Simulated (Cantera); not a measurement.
Cantera with NASA thermochemical tables; ideal gases at 1 bar, condensed phases pure. Values are per mole of reaction as written; species without (g) are pure solids or liquids, kept so even where they would boil at 1 bar. VN, VO: taken at fixed stoichiometry.

Q: Between 875 and 1775 K, where is each reaction favourable under standard conditions?
- 3 O(g) + 2 VN ⇌ V₂O₃ + N₂(g)
- O₂(g) + 2 VO ⇌ 2 VO₂(g)
- 2 O₃(g) + 6 VO ⇌ 3 V₂O₄

A: 
- 3 O(g) + 2 VN ⇌ V₂O₃ + N₂(g): ΔG° is -1296 kJ at 875 K and -1053 kJ at 1775 K; it stays negative (K > 1). ΔH° is -1529 kJ and ΔS° -269 J/K at 1775 K.
- O₂(g) + 2 VO ⇌ 2 VO₂(g): ΔG° is 194 kJ at 875 K and 23 kJ at 1775 K; it stays positive (K < 1). ΔH° is 329 kJ and ΔS° 172 J/K at 1775 K.
- 2 O₃(g) + 6 VO ⇌ 3 V₂O₄: ΔG° is -1671 kJ at 875 K and -1400 kJ at 1775 K; it stays negative (K > 1). ΔH° is -1942 kJ and ΔS° -306 J/K at 1775 K.
